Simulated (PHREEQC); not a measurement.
PHREEQC input (ion-association model, wateq4f.dat):

```
SOLUTION 1
  temp 13
  units mol/kgw
  pH 7 charge
  C(4) 0.063
  K 0.126
  S(6) 0.017
  Cu(2) 0.017
END
```

Output (species under 1e-12 mol/kgw left out):

```
Initial solution 1.

-----------------------------Solution composition------------------------------

	Elements           Molality       Moles

	C(4)              6.300e-02   6.300e-02
	Cu(2)             1.700e-02   1.700e-02
	K                 1.260e-01   1.260e-01
	S(6)              1.700e-02   1.700e-02

----------------------------Description of solution----------------------------

                                       pH  =  10.178      Charge balance
                                       pe  =   4.000
                        Activity of water  =   0.996
                 Ionic strength (mol/kgw)  =   1.711e-01
                       Mass of water (kg)  =   1.000e+00
                 Total alkalinity (eq/kg)  =   1.260e-01
                       Total CO2 (mol/kg)  =   6.300e-02
                       Temperature (°C)  =  13.00
                  Electrical balance (eq)  =   4.036e-14
 Percent error, 100*(Cat-|An|)/(Cat+|An|)  =   0.00
                               Iterations  =  10
                                  Total H  = 1.110601e+02
                                  Total O  = 5.578705e+01

----------------------------Distribution of species----------------------------

                                               Log       Log       Log    mole V
   Species          Molality    Activity  Molality  Activity     Gamma  cm³/mol

   OH-             7.896e-05   5.714e-05    -4.103    -4.243    -0.140     (0)
   H+              8.221e-11   6.631e-11   -10.085   -10.178    -0.093      0.00
   H2O             5.551e+01   9.964e-01     1.744    -0.002     0.000     18.03
C(4)          6.300e-02
   CO3-2           2.904e-02   9.650e-03    -1.537    -2.015    -0.478     (0)
   HCO3-           2.383e-02   1.809e-02    -1.623    -1.743    -0.120     (0)
   Cu(CO3)2-2      5.000e-03   1.645e-03    -2.301    -2.784    -0.483     (0)
   CuCO3           1.302e-04   1.354e-04    -3.885    -3.868     0.017     (0)
   CO2             3.156e-06   3.283e-06    -5.501    -5.484     0.017     (0)
   CuHCO3+         3.128e-08   2.369e-08    -7.505    -7.625    -0.121     (0)
Cu(2)         1.700e-02
   Cu(OH)2         1.185e-02   1.233e-02    -1.926    -1.909     0.017     (0)
   Cu(CO3)2-2      5.000e-03   1.645e-03    -2.301    -2.784    -0.483     (0)
   CuCO3           1.302e-04   1.354e-04    -3.885    -3.868     0.017     (0)
   Cu(OH)3-        1.474e-05   1.117e-05    -4.831    -4.952    -0.121     (0)
   CuOH+           5.351e-07   3.927e-07    -6.272    -6.406    -0.134     (0)
   Cu(OH)4-2       1.017e-07   3.348e-08    -6.992    -7.475    -0.483     (0)
   Cu2(OH)2+2      5.927e-08   1.950e-08    -7.227    -7.710    -0.483     (0)
   CuHCO3+         3.128e-08   2.369e-08    -7.505    -7.625    -0.121     (0)
   Cu+2            7.486e-09   2.613e-09    -8.126    -8.583    -0.457     (0)
   CuSO4           2.086e-09   2.170e-09    -8.681    -8.664     0.017     (0)
K             1.260e-01
   K+              1.230e-01   8.957e-02    -0.910    -1.048    -0.138     (0)
   KSO4-           2.955e-03   2.243e-03    -2.529    -2.649    -0.120     (0)
S(6)          1.700e-02
   SO4-2           1.405e-02   4.434e-03    -1.852    -2.353    -0.501     (0)
   KSO4-           2.955e-03   2.243e-03    -2.529    -2.649    -0.120     (0)
   CuSO4           2.086e-09   2.170e-09    -8.681    -8.664     0.017     (0)
   HSO4-           2.999e-11   2.230e-11   -10.523   -10.652    -0.129     (0)

------------------------------Saturation indices-------------------------------

  Phase               SI** log IAP   log K(286 K,   1 atm)

  Antlerite         4.32     12.61    8.29  Cu3(OH)4SO4
  Azurite           6.78     11.48    4.70  Cu3(OH)2(CO3)2
  Brochantite       9.04     24.38   15.34  Cu4(OH)6SO4
  Chalcanthite     -8.26    -10.94   -2.68  CuSO4:5H2O
  CO2(g)           -4.17     -5.48   -1.31  CO2
  Cu(OH)2           2.66     11.77    9.11  Cu(OH)2
  CuCO3            -0.97    -10.60   -9.63  CuCO3
  CuOCuSO4        -11.79      0.84   12.62  CuO:CuSO4
  CuSO4           -14.50    -10.94    3.57  CuSO4
  H2(g)           -28.36    -31.45   -3.10  H2
  H2O(g)           -1.84     -0.00    1.83  H2O
  Langite           6.37     24.38   18.01  Cu4(OH)6SO4:H2O
  Malachite         5.87     11.62    5.76  Cu2(OH)2CO3
  O2(g)           -30.72    -33.51   -2.79  O2
  Tenorite          3.68     11.77    8.09  CuO

**For a gas, SI = log10(fugacity). Fugacity = pressure * phi / 1 atm.
  For ideal gases, phi = 1.
```

No solid was allowed to form. Saturation is exceeded, for instance for Malachite, Cu(OH)2; the values hold only as long as no solid forms. Complexes and solids missing from the database can't appear. At this temperature some constants are extrapolated from 25 °C, and those without enthalpy data are left unchanged. The database's constant for dissolved Cu(OH)2 is higher than later reviews accept. Rows of some solids may be left out of the saturation table. The pe isn't typed and stays at its default of 4, so the indices of metals, sulfur and redox gases mean little. Solids whose constants lack an enthalpy keep their 25 °C log K in the table.
